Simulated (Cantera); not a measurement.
A perfectly stirred reactor is fed with C2H6 : O2 : N2 = 1 : 2.19 : 9.62 (molar parts), equivalence ratio 1.6, at 1.00 bar; it is adiabatic with a 350 K inlet, and is followed from long to short residence time, starting on the burning branch (τ in s: 0.19, 0.08, 0.034, 0.015, 0.0062, 0.0026, 0.0011, 0.00048, 0.0002, 8.7e-05, 3.7e-05).

Computed with Cantera and GRI-Mech 3.0 (53 species, 325 reactions).

What does this change do: N2 9.62 to 14 parts?


| quantity | before | after |
|---|---|---|
| blow-out, bracketed by the residence times tried | burning at 1.10 ms, out at 0.480 ms | burning at 15.0 ms, out at 6.20 ms |
| x(C2H6) at τ = 0.190 s | 6.17e-6 | 6.57e-5 |
| x(O2) at τ = 0.190 s | 0.000313 | 0.00141 |
| x(CH2O) at τ = 0.190 s | 4.21e-6 | 6.10e-6 |
| x(NO) at τ = 0.190 s | 1.52e-5 | 2.18e-7 |
| x(H2O2) at τ = 0.190 s | 2.41e-9 | 8.63e-9 |
| x(C2H6) at τ = 2.60 ms | 0.000207 | 0.0582 |
| x(O2) at τ = 2.60 ms | 0.00560 | 0.127 |
| x(CH2O) at τ = 2.60 ms | 5.59e-5 | <1e-12 |
| x(NO) at τ = 2.60 ms | 9.30e-6 | <1e-12 |
| x(H2O2) at τ = 2.60 ms | 8.66e-8 | <1e-12 |
